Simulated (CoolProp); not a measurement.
A single-stage vapour-compression cycle with R1234ze(E): evaporating at 222.15 K (dew point), condensing at 264.15 K (bubble point), superheat 0 K, subcooling 2 K, compressor efficiency 0.6, no pressure losses. Each further row changes one setting.

Computed with CoolProp (reference Helmholtz-energy equation of state, Thol 2016).

```csv
case,cooling COP,pressure ratio,discharge temperature (K),refrigerating effect (kJ/kg),volumetric capacity (kJ/m³)
as stated,2.72,7.79,298.1,162,200
evaporating temperature 227.15 K,3.23,5.81,292.9,166,269
condensing temperature 259.15 K,3.17,6.35,290.4,169,208
subcooling 7 K,2.83,7.79,298.1,169,208
superheat 10 K,2.73,7.79,309.6,170,200
compressor efficiency 0.5,2.27,7.79,311.3,162,200
```
